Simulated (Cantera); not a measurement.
Standard-state values (1 bar) from the NASA 1993 polynomials, evaluated with Cantera. Values are per mole of reaction as written; species without (g) are pure solids or liquids, kept so even where they would boil at 1 bar. NbO: taken at fixed stoichiometry.

2 NO2(g) + 2 NbO ⇌ N2O(g) + Nb2O5, with ΔH° = -1047.0 kJ and ΔS° = -214.9 J/K at 300 K.

Question: How far is the shortcut ΔG° ≈ ΔH°(300 K) − T·ΔS°(300 K) from the full temperature-dependent value at 1073, 1173, 1273, 1373, 1473, 1573, 1673, 1773, 1873, 1973, 2073 K?

Answer: 
```json
[
 {"T (K)": "1073", "shortcut (kJ)": "-816.4", "full (kJ)": "-828.0", "difference (kJ)": "11.7", "difference in log10 K": "-0.57", "condensed phases": "NbO(s), Nb2O5(s)"},
 {"T (K)": "1173", "shortcut (kJ)": "-794.9", "full (kJ)": "-809.2", "difference (kJ)": "14.4", "difference in log10 K": "-0.64", "condensed phases": "NbO(s), Nb2O5(s)"},
 {"T (K)": "1273", "shortcut (kJ)": "-773.4", "full (kJ)": "-790.6", "difference (kJ)": "17.2", "difference in log10 K": "-0.71", "condensed phases": "NbO(s), Nb2O5(s)"},
 {"T (K)": "1373", "shortcut (kJ)": "-751.9", "full (kJ)": "-772.2", "difference (kJ)": "20.3", "difference in log10 K": "-0.77", "condensed phases": "NbO(s), Nb2O5(s)"},
 {"T (K)": "1473", "shortcut (kJ)": "-730.4", "full (kJ)": "-753.8", "difference (kJ)": "23.4", "difference in log10 K": "-0.83", "condensed phases": "NbO(s), Nb2O5(s)"},
 {"T (K)": "1573", "shortcut (kJ)": "-708.9", "full (kJ)": "-735.6", "difference (kJ)": "26.7", "difference in log10 K": "-0.89", "condensed phases": "NbO(s), Nb2O5(s)"},
 {"T (K)": "1673", "shortcut (kJ)": "-687.4", "full (kJ)": "-717.5", "difference (kJ)": "30.1", "difference in log10 K": "-0.94", "condensed phases": "NbO(s), Nb2O5(s)"},
 {"T (K)": "1773", "shortcut (kJ)": "-665.9", "full (kJ)": "-699.4", "difference (kJ)": "33.6", "difference in log10 K": "-0.99", "condensed phases": "NbO(s), Nb2O5(s)"},
 {"T (K)": "1873", "shortcut (kJ)": "-644.4", "full (kJ)": "-686.7", "difference (kJ)": "42.3", "difference in log10 K": "-1.18", "condensed phases": "NbO(s), Nb2O5(l)"},
 {"T (K)": "1973", "shortcut (kJ)": "-622.9", "full (kJ)": "-675.1", "difference (kJ)": "52.2", "difference in log10 K": "-1.38", "condensed phases": "NbO(s), Nb2O5(l)"},
 {"T (K)": "2073", "shortcut (kJ)": "-601.4", "full (kJ)": "-663.8", "difference (kJ)": "62.4", "difference in log10 K": "-1.57", "condensed phases": "NbO(s), Nb2O5(l)"}
]
```
The shortcut ignores heat capacities and the phase changes listed.
